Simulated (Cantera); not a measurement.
A Cantera script and what it prints.

```python
import numpy as np
import cantera as ct

gas_names = """
    H2O2 H
""".split()
cond_names = """
    Nb(cr) Nb(L) NbO(s) NbO(L)
""".split()


# ... load() reads the species with a 1 bar reference pressure and builds the phases ...
species = {s.name: s for s in load("nasa_gas.yaml", gas_names) + load("nasa_condensed.yaml", cond_names)}
# Each term lists the table entries of one substance; the one whose range holds T is used.
reactions = {
    'H2O2(g) + 2 Nb = 2 H(g) + 2 NbO':
        [(-1, ['H2O2']), (-2, ['Nb(cr)', 'Nb(L)']), (2, ['H']), (2, ['NbO(s)', 'NbO(L)'])],
}


def pick(names, T):
    return next(species[n] for n in names if species[n].thermo.min_temp <= T <= species[n].thermo.max_temp)


results = []
for label, terms in reactions.items():
    print(label)
    print("     T/K   dH/kJ  dS/(J/K)   dG/kJ   log10 K")
    for T in [450, 500, 550, 600, 650, 700, 750, 800, 850, 900, 950]:
        used = [(nu, pick(names, T)) for nu, names in terms]
        dH = sum(nu * s.thermo.h(T) for nu, s in used) / 1e6
        dS = sum(nu * s.thermo.s(T) for nu, s in used) / 1e3
        dG = dH - T * dS / 1e3
        logK = -dG * 1e6 / (ct.gas_constant * T * np.log(10))
        results.append((label, T, dH, dS, dG, logK, [s.name for _, s in used]))
        print(f"{T:8g} {dH:8.1f} {dS:8.1f} {dG:8.1f} {logK:8.2f}")
```

It prints:

```
H2O2(g) + 2 Nb = 2 H(g) + 2 NbO
     T/K   dH/kJ  dS/(J/K)   dG/kJ   log10 K
     450   -262.1     27.3   -274.4    31.85
     500   -260.6     30.6   -275.9    28.82
     550   -259.0     33.6   -277.5    26.35
     600   -257.5     36.2   -279.2    24.31
     650   -256.0     38.6   -281.1    22.59
     700   -254.5     40.8   -283.1    21.12
     750   -253.1     42.7   -285.2    19.86
     800   -251.7     44.5   -287.4    18.76
     850   -250.4     46.2   -289.6    17.80
     900   -249.0     47.7   -292.0    16.95
     950   -247.7     49.2   -294.4    16.19
```

Source: NASA polynomial tables (part measured, part estimated), evaluated in Cantera. NbO: taken at fixed stoichiometry. Condensed species are held in their standard states even where they would react or evaporate.
